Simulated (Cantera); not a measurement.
Cantera run, input and output.

```python
import numpy as np
import cantera as ct

gas = ct.Solution("gri30.yaml")
gas.TPX = 2000, 250000, {'CH4': 1, 'H2O': 0.3}
reactor = ct.IdealGasConstPressureReactor(gas, energy="off", clone=False)
net = ct.ReactorNet([reactor])
net.rtol, net.atol = 1e-08, 1e-18
show = ['CH4', 'H2O', 'CH2', 'CH2O', 'CO', 'H2O2']
times = np.geomspace(2e-06, 2, 9)

steps = ct.SolutionArray(gas, extra=["t"])
rows = []
print(f"{'t/s':>10s}{'T/K':>9s}{'P/Pa':>11s}" + "".join(f"{s:>11s}" for s in show))
for t in times:
    while net.time < t:
        t_next = net.step()
        steps.append(gas.state, t=t_next)
    rows.append([np.interp(t, steps.t, y) for y in (steps.T, steps.P, *steps(*show).X.T)])
    print(f"{t:10.3e}{rows[-1][0]:9.1f}{rows[-1][1]:11.4g}" + "".join(f"{x:11.3e}" for x in rows[-1][2:]))
rate = np.gradient(steps.T, steps.t)
print("integrator steps:", len(steps.t))
if steps.T.max() > steps.T[0] + 200:
    print(f"time of steepest temperature rise: {steps.t[rate.argmax()]:.4e} s")
gas.TPX = 2000, 250000, {'CH4': 1, 'H2O': 0.3}
gas.equilibrate("TP")
print(f"equilibrium (TP): T = {gas.T:.1f} K  " + "  ".join(f"{s} {gas[s].X[0]:.3e}" for s in show))
```

Result:

```
       t/s      T/K       P/Pa        CH4        H2O        CH2       CH2O         CO       H2O2
 2.000e-06   2000.0    2.5e+05  7.562e-01  2.298e-01  3.840e-06  3.585e-06  3.225e-07  7.205e-12
 1.125e-05   2000.0    2.5e+05  6.460e-01  2.205e-01  1.707e-05  6.426e-05  1.498e-04  4.146e-11
 6.325e-05   2000.0    2.5e+05  3.038e-01  1.716e-01  8.855e-06  2.372e-05  1.535e-03  2.356e-11
 3.557e-04   2000.0    2.5e+05  9.645e-02  1.358e-01  3.995e-06  5.410e-06  6.515e-03  1.446e-11
 2.000e-03   2000.0    2.5e+05  2.767e-02  1.011e-01  1.940e-06  1.223e-06  2.771e-02  8.478e-12
 1.125e-02   2000.0    2.5e+05  1.551e-02  3.751e-02  8.727e-07  2.799e-07  8.234e-02  1.074e-12
 6.325e-02   2000.0    2.5e+05  8.968e-03  7.575e-04  3.361e-07  8.967e-08  1.158e-01  4.125e-16
 3.557e-01   2000.0    2.5e+05  8.774e-03  1.650e-06  3.236e-07  8.796e-08  1.165e-01  1.980e-21
 2.000e+00   2000.0    2.5e+05  8.774e-03  1.650e-06  3.236e-07  8.796e-08  1.165e-01  1.980e-21
integrator steps: 1665
equilibrium (TP): T = 2000.0 K  CH4 8.774e-03  H2O 1.659e-06  CH2 3.236e-07  CH2O 8.796e-08  CO 1.165e-01  H2O2 2.000e-21
```

Computed with Cantera and GRI-Mech 3.0 (53 species, 325 reactions). GRI-Mech 3.0 stops at C3 and has no aromatics, soot or wall deposition, so with more carbon than oxygen in the feed, carbon stays in small species such as C2H2 where larger ones or solid carbon would form.
